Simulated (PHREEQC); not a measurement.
Part of a PHREEQC output (ion-association model, wateq4f.dat) (species under 1e-09 mol/kgw left out):

```
Initial solution 1.

-----------------------------Solution composition------------------------------

	Elements           Molality       Moles

	C(4)              1.300e-04   1.300e-04
	K                 7.800e-04   7.800e-04
	Si                2.600e-04   2.600e-04

----------------------------Description of solution----------------------------

                                       pH  =   9.358      Charge balance
                                       pe  =   4.000
                        Activity of water  =   1.000
                 Ionic strength (mol/kgw)  =   8.010e-04
                       Mass of water (kg)  =   1.000e+00
                 Total alkalinity (eq/kg)  =   7.800e-04
                       Total CO2 (mol/kg)  =   1.300e-04
                       Temperature (°C)  =  76.00
                  Electrical balance (eq)  =  -2.651e-13
 Percent error, 100*(Cat-|An|)/(Cat+|An|)  =  -0.00
                               Iterations  =   7
                                  Total H  = 1.110139e+02
                                  Total O  = 5.550813e+01

----------------------------Distribution of species----------------------------

                                               Log       Log       Log    mole V
   Species          Molality    Activity  Molality  Activity     Gamma  cm³/mol

   OH-             4.826e-04   4.657e-04    -3.316    -3.332    -0.015     (0)
   H2O             5.551e+01   1.000e+00     1.744    -0.000     0.000     18.49
C(4)          1.300e-04
   HCO3-           1.092e-04   1.054e-04    -3.962    -3.977    -0.015     (0)
   CO3-2           2.073e-05   1.802e-05    -4.683    -4.744    -0.061     (0)
   CO2             9.771e-08   9.773e-08    -7.010    -7.010     0.000     (0)
K             7.800e-04
   K+              7.800e-04   7.527e-04    -3.108    -3.123    -0.015     (0)
Si            2.600e-04
   H3SiO4-         1.461e-04   1.410e-04    -3.835    -3.851    -0.015     (0)
   H4SiO4          1.136e-04   1.136e-04    -3.945    -3.945     0.000     (0)
   H2SiO4-2        2.943e-07   2.558e-07    -6.531    -6.592    -0.061     (0)

------------------------------Saturation indices-------------------------------

  Phase               SI** log IAP   log K(349 K,   1 atm)

  Chalcedony       -0.90     -3.94   -3.05  SiO2
  CO2(g)           -5.13     -7.01   -1.88  CO2
  Cristobalite     -0.95     -3.94   -3.00  SiO2
  H2(g)           -26.72    -30.05   -3.34  H2
  H2O(g)           -0.38     -0.00    0.38  H2O
  O2(g)           -15.12    -18.22   -3.10  O2
  Quartz           -0.61     -3.94   -3.34  SiO2
  Silicagel        -1.40     -3.94   -2.54  SiO2
  SiO2(a)          -1.59     -3.94   -2.35  SiO2

**For a gas, SI = log10(fugacity). Fugacity = pressure * phi / 1 atm.
  For ideal gases, phi = 1.
```

Question: What share of the C does its main species hold, and what mean charge does dissolved C carry?

Answer: HCO3- holds 84 % of the C; over all its species the charge per C is -1.16.

No solid was allowed to form. Complexes and solids missing from the database can't appear. Away from 25 °C the constants follow the database's enthalpies or fits; those with neither stay at their 25 °C values. Rows of some solids may be left out of the saturation table. The pe isn't typed and stays at its default of 4, so the indices of metals, sulfur and redox gases mean little. Solids whose constants lack an enthalpy keep their 25 °C log K in the table.
